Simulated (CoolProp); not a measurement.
A simple Rankine cycle with acetone: condensing at 290.15 K, boiler at 0.204 MPa, turbine inlet 391.3 K, turbine efficiency 0.85, pump efficiency 0.7, no recuperator. Each further row changes one setting.

Values from CoolProp's reference Helmholtz-energy equation of state, Lemmon 2006. It is a short technical equation, of lower accuracy than the large ones.

| case | thermal efficiency (%) | net work (kJ/kg) | heat in (kJ/kg) | turbine exit temperature (K) | volume ratio over the turbine |
|---|---|---|---|---|---|
| as stated | 13.7 | 92.8 | 678 | 321.7 | 8.09 |
| turbine inlet 411.3 K | 13.9 | 98.6 | 712 | 341.4 | 8.11 |
| condensing temperature 282.15 K | 15.3 | 107 | 695 | 310.9 | 11.5 |
| boiler pressure 0.143 MPa | 11.8 | 80.3 | 682 | 333.0 | 5.79 |
| turbine efficiency 0.75 | 12.1 | 81.8 | 678 | 329.5 | 8.29 |
